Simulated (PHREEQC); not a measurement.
PHREEQC input (Pitzer model, pitzer.dat):

```
SOLUTION 1
  temp 25
  units mmol/kgw
  pH 7 charge
  C(4) 25.2
  Na 28
  S(6) 1.4
  Cl 4.2
  K 4.2
END
```

Output (species under 1e-10 mol/kgw left out):

```
Initial solution 1.

-----------------------------Solution composition------------------------------

	Elements           Molality       Moles

	C(4)              2.520e-02   2.520e-02
	Cl                4.200e-03   4.200e-03
	K                 4.200e-03   4.200e-03
	Na                2.800e-02   2.800e-02
	S(6)              1.400e-03   1.400e-03

----------------------------Description of solution----------------------------

                                       pH  =   8.169      Charge balance
                                       pe  =   4.000
    Specific Conductance (µS/cm,  25°C)  = 2981
                        Density (g/cm³)  =   0.99894
                               Volume (L)  =   1.00369
                        Activity of water  =   0.999
                 Ionic strength (mol/kgw)  =   3.394e-02
                       Mass of water (kg)  =   1.000e+00
                 Total alkalinity (eq/kg)  =   2.520e-02
                       Total CO2 (mol/kg)  =   2.520e-02
                       Temperature (°C)  =  25.00
                  Electrical balance (eq)  =   2.080e-14
 Percent error, 100*(Cat-|An|)/(Cat+|An|)  =   0.00
                               Iterations  =  11
                         Gamma iterations  =   3
                      Osmotic coefficient  =   0.95818
                         Density of water  =   0.99704
                                  Total H  = 1.110370e+02
                                  Total O  = 5.558708e+01

----------------------------Distribution of species----------------------------

                                                    MacInnes  MacInnes
                                MacInnes       Log       Log       Log    mole V
   Species          Molality    Activity  Molality  Activity     Gamma  cm³/mol

   OH-             1.778e-06   1.491e-06    -5.750    -5.827    -0.077     -3.93
   H+              8.553e-09   6.782e-09    -8.068    -8.169    -0.101      0.00
   H2O             5.551e+01   9.989e-01     1.744    -0.000     0.000     18.07
C(4)          2.520e-02
   HCO3-           2.453e-02   2.283e-02    -1.610    -1.642    -0.031     24.95
   CO2             3.384e-04   3.402e-04    -3.471    -3.468     0.002     34.43
   CO3-2           3.366e-04   1.541e-04    -3.473    -3.812    -0.339     -3.16
Cl            4.200e-03
   Cl-             4.200e-03   3.525e-03    -2.377    -2.453    -0.076     18.22
K             4.200e-03
   K+              4.200e-03   3.361e-03    -2.377    -2.473    -0.097      9.14
Na            2.800e-02
   Na+             2.800e-02   2.468e-02    -1.553    -1.608    -0.055     -1.26
S(6)          1.400e-03
   SO4-2           1.400e-03   6.268e-04    -2.854    -3.203    -0.349     15.15
   HSO4-           4.819e-10   4.050e-10    -9.317    -9.393    -0.076     40.42

------------------------------Saturation indices-------------------------------

  Phase               SI** log IAP   log K(298 K,   1 atm)

  Arcanite         -6.27     -8.15   -1.88  K2SO4
  Burkeite        -19.09    -19.86   -0.77  Na6CO3(SO4)2
  CO2(g)           -2.00     -3.47   -1.47  CO2
  Glaserite       -11.63    -15.43   -3.80  NaK3(SO4)2
  H2O(g)           -1.50     -0.00    1.50  H2O
  Halite           -5.64     -4.06    1.58  NaCl
  Kalicinite       -4.51    -14.45   -9.94  KHCO3
  Mirabilite       -5.18     -6.42   -1.24  Na2SO4:10H2O
  Misenite        -80.41    -91.22  -10.81  K8H6(SO4)7
  Nahcolite        -2.85    -13.59  -10.74  NaHCO3
  Natron           -6.21     -7.03   -0.82  Na2CO3:10H2O
  Sylvite          -5.83     -4.93    0.90  KCl
  Thenardite       -6.12     -6.42   -0.30  Na2SO4
  Trona            -9.23    -20.62  -11.38  Na3H(CO3)2:2H2O

**For a gas, SI = log10(fugacity). Fugacity = pressure * phi / 1 atm.
  For ideal gases, phi = 1.
```

This is a speciation only: nothing precipitates in the calculation. Species that the database lacks are ignored. Rows of some solids may be left out of the saturation table. The pe isn't typed and stays at its default of 4, so the indices of metals, sulfur and redox gases mean little.
